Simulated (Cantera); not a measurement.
A Cantera script and what it prints.

```python
import numpy as np
import cantera as ct

gas_names = """
    CL CLO CL2 Fe FeCL FeCL2 FeCL3 FeO Fe(OH)2 Fe2CL4 Fe2CL6 H HCL HOCL HO2 H2 H2O H2O2 O OH O2 O3
""".split()
cond_names = """
    Fe(a) Fe(c) Fe(d) Fe(L) FeCL2(s) FeCL2(L) FeCL3(s) FeCL3(L) FeO(s) FeO(L) Fe(OH)2(s) Fe(OH)3(s)
    Fe2O3(s) Fe3O4(s) H2O(s) H2O(L)
""".split()


# ... load() reads the species with a 1 bar reference pressure and builds the phases ...
atoms = {
    'FeCl2': {'Fe': 1, 'CL': 2},
    'O2': {'O': 2},
    'H2': {'H': 2},
    'HCl': {'H': 1, 'CL': 1},
}
top_T = {'Fe2O3(s)': 1830, 'Fe3O4(s)': 1870}  # K; cautious upper limits of use, not melting points


# ... equilibrate(T, P, feed) seeds the gas with the atoms and calls Mixture.equilibrate('TP', solver="vcs", rtol=1e-11, max_steps=5000) ...
results = []
feed = {'FeCl2': 1, 'O2': 0.31, 'H2': 0.14, 'HCl': 0.02}  # mol
for P in [0.1, 0.4, 1.6, 6.3, 25, 100, 400, 1600, 6300, 25000, 100000]:
    for T in [773, 823, 873, 923, 973, 1023, 1073, 1123, 1173, 1223, 1273, 1323]:
        mix = equilibrate(T, P, feed)
        results.append((T, P, feed, dict(zip(mix.species_names, mix.species_moles))))

for T, P, feed, n in results:
    print(f"{T:7g} {P:10.4g}  " + (" + ".join(c for c in cond_names if n.get(c, 0) > 1e-12) or "gas only"))
```

Result:

```
    773        0.1  Fe2O3(s)
    823        0.1  Fe2O3(s)
    873        0.1  Fe2O3(s)
    923        0.1  Fe2O3(s)
    973        0.1  Fe2O3(s)
   1023        0.1  Fe2O3(s)
   1073        0.1  Fe2O3(s)
   1123        0.1  Fe2O3(s)
   1173        0.1  Fe3O4(s)
   1223        0.1  Fe3O4(s)
   1273        0.1  Fe3O4(s)
   1323        0.1  Fe3O4(s)
    773        0.4  Fe2O3(s)
    823        0.4  Fe2O3(s)
    873        0.4  Fe2O3(s)
    923        0.4  Fe2O3(s)
    973        0.4  Fe2O3(s)
   1023        0.4  Fe2O3(s)
   1073        0.4  Fe2O3(s)
   1123        0.4  Fe2O3(s)
   1173        0.4  Fe2O3(s)
   1223        0.4  Fe3O4(s)
   1273        0.4  Fe3O4(s)
   1323        0.4  Fe3O4(s)
    773        1.6  Fe2O3(s)
    823        1.6  Fe2O3(s)
    873        1.6  Fe2O3(s)
    923        1.6  Fe2O3(s)
    973        1.6  Fe2O3(s)
   1023        1.6  Fe2O3(s)
   1073        1.6  Fe2O3(s)
   1123        1.6  Fe2O3(s)
   1173        1.6  Fe2O3(s)
   1223        1.6  Fe2O3(s)
   1273        1.6  Fe3O4(s)
   1323        1.6  Fe3O4(s)
    773        6.3  Fe2O3(s)
    823        6.3  Fe2O3(s)
    873        6.3  Fe2O3(s)
    923        6.3  Fe2O3(s)
    973        6.3  Fe2O3(s)
   1023        6.3  Fe2O3(s)
   1073        6.3  Fe2O3(s)
   1123        6.3  Fe2O3(s)
   1173        6.3  Fe2O3(s)
   1223        6.3  Fe2O3(s)
   1273        6.3  Fe2O3(s) + Fe3O4(s)
   1323        6.3  Fe3O4(s)
    773         25  Fe2O3(s)
    823         25  Fe2O3(s)
    873         25  Fe2O3(s)
    923         25  Fe2O3(s)
    973         25  Fe2O3(s)
   1023         25  Fe2O3(s)
   1073         25  Fe2O3(s)
   1123         25  Fe2O3(s)
   1173         25  Fe2O3(s)
   1223         25  Fe2O3(s)
   1273         25  Fe2O3(s)
   1323         25  Fe3O4(s)
    773        100  FeCL2(s) + Fe2O3(s)
    823        100  Fe2O3(s)
    873        100  Fe2O3(s)
    923        100  Fe2O3(s)
    973        100  Fe2O3(s)
   1023        100  Fe2O3(s)
   1073        100  Fe2O3(s)
   1123        100  Fe2O3(s)
   1173        100  Fe2O3(s)
   1223        100  Fe2O3(s)
   1273        100  Fe2O3(s)
   1323        100  Fe2O3(s)
    773        400  FeCL2(s) + Fe2O3(s)
    823        400  Fe2O3(s)
    873        400  Fe2O3(s)
    923        400  Fe2O3(s)
    973        400  Fe2O3(s)
   1023        400  Fe2O3(s)
   1073        400  Fe2O3(s)
   1123        400  Fe2O3(s)
   1173        400  Fe2O3(s)
   1223        400  Fe2O3(s)
   1273        400  Fe2O3(s)
   1323        400  Fe2O3(s)
    773       1600  FeCL2(s) + Fe2O3(s)
    823       1600  FeCL2(s) + Fe2O3(s)
    873       1600  Fe2O3(s)
    923       1600  Fe2O3(s)
    973       1600  Fe2O3(s)
   1023       1600  Fe2O3(s)
   1073       1600  Fe2O3(s)
   1123       1600  Fe2O3(s)
   1173       1600  Fe2O3(s)
   1223       1600  Fe2O3(s)
   1273       1600  Fe2O3(s)
   1323       1600  Fe2O3(s)
    773       6300  FeCL2(s) + Fe2O3(s)
    823       6300  FeCL2(s) + Fe2O3(s)
    873       6300  FeCL2(s) + Fe2O3(s)
    923       6300  Fe2O3(s)
    973       6300  Fe2O3(s)
   1023       6300  Fe2O3(s)
   1073       6300  Fe2O3(s)
   1123       6300  Fe2O3(s)
   1173       6300  Fe2O3(s)
   1223       6300  Fe2O3(s)
   1273       6300  Fe2O3(s)
   1323       6300  Fe2O3(s)
    773    2.5e+04  FeCL2(s) + Fe2O3(s)
    823    2.5e+04  FeCL2(s) + Fe2O3(s)
    873    2.5e+04  FeCL2(s) + Fe2O3(s)
    923    2.5e+04  FeCL2(s) + Fe2O3(s)
    973    2.5e+04  Fe2O3(s)
   1023    2.5e+04  Fe2O3(s)
   1073    2.5e+04  Fe2O3(s)
   1123    2.5e+04  Fe2O3(s)
   1173    2.5e+04  Fe2O3(s)
   1223    2.5e+04  Fe2O3(s)
   1273    2.5e+04  Fe2O3(s)
   1323    2.5e+04  Fe2O3(s)
    773      1e+05  FeCL2(s) + Fe2O3(s)
    823      1e+05  FeCL2(s) + Fe2O3(s)
    873      1e+05  FeCL2(s) + Fe2O3(s)
    923      1e+05  FeCL2(s) + Fe2O3(s)
    973      1e+05  FeCL2(L) + Fe2O3(s)
   1023      1e+05  FeCL2(L) + Fe2O3(s)
   1073      1e+05  Fe2O3(s)
   1123      1e+05  Fe2O3(s)
   1173      1e+05  Fe2O3(s)
   1223      1e+05  Fe2O3(s)
   1273      1e+05  Fe2O3(s)
   1323      1e+05  Fe2O3(s)
```

These are equilibrium values from Cantera (NASA tables, ideal gas, pure condensed phases), not measurements of a reactor. Mutual solubility and eutectic melting of coexisting phases are not modelled. Condensed phases not in the tables: FeOCl.
